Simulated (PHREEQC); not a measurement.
Consider water at 85 °C with 1.7 mol CaCl2, 0.0035 mol Na2B4O7 and 0.081 mol MgCl2 per kg of water. Closed to the air; pH follows from the charge balance.

Equilibrium calculation in PHREEQC: Pitzer model, pitzer.dat.

**Question.** Give the saturation index SI = log(IAP/K) of Bischofite (MgCl2:6H2O), Halite (NaCl), before anything precipitates. Which could form?

**Answer.** Bischofite -4.93; Halite -3.34. All of them are undersaturated. (pH 7.30.)

In brines, pH and single-ion activities rest on the MacInnes convention. At this temperature some constants are extrapolated from 25 °C, and those without enthalpy data are left unchanged.
